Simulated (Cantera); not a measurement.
## Thermal oxidation and active oxidation of silicon: Si + CO₂ + N₂

A closed system holds: 1 mol Si, 0.51 mol CO₂, a varied amount of N₂, held at 13.5 Torr.

Cantera equilibrium calculation (NASA polynomials, part measured and part estimated; ideal gas, pure solids and liquids). Candidate condensed phases: C, Si, SiC, SiO₂, Si₂N₂O, Si₃N₄; 34 gas species. N₂ is the only nitrogen source here; it is nearly inert below about 1500 K, so the nitride shown seldom forms there in practice. Mutual solubility and eutectic melting of coexisting phases are not modelled. The tables hold silica as quartz up to 1696 K and as liquid above; real silica turns to tridymite and cristobalite and melts near 1996 K. Kinetics and transport are ignored.

Task: Map the stable condensed phases over T = 1050, 1100, 1150, 1200, 1250, 1300, 1350, 1400, 1450, 1500, 1550, 1600, 1650 K and n(N₂) in mol = 44, 92, 140, 190, 240, 280, 330, 380, 430, 480, 520.

Result: 
```
T in K \ n(N₂) in mol
          44  92 140 190 240 280 330 380 430 480 520
   1650    A   A   A   A   A   A   B   C   C   C   C
   1600    D   D   A   A   A   A   A   A   A   C   C
   1550    D   D   D   D   D   D   D   D   D   D   D
   1500    D   D   D   D   D   D   D   D   D   D   D
   1450    E   E   E   D   D   D   D   D   D   D   D
   1400    E   E   E   E   E   E   E   E   E   E   E
   1350    E   E   E   E   E   E   E   E   E   E   E
   1300    E   E   E   E   E   E   E   E   E   E   E
   1250    E   E   E   E   E   E   E   E   E   E   E
   1200    E   E   E   E   E   E   E   E   E   E   E
   1150    E   E   E   E   E   E   E   E   E   E   E
   1100    E   E   E   E   E   E   E   E   E   E   E
   1050    E   E   E   E   E   E   E   E   E   E   E
```
A: SiC + Si₂N₂O; B: SiC + Si₂N₂O + Si₃N₄; C: Si₂N₂O + Si₃N₄; D: Si₂N₂O; E: SiO₂ + Si₂N₂O.
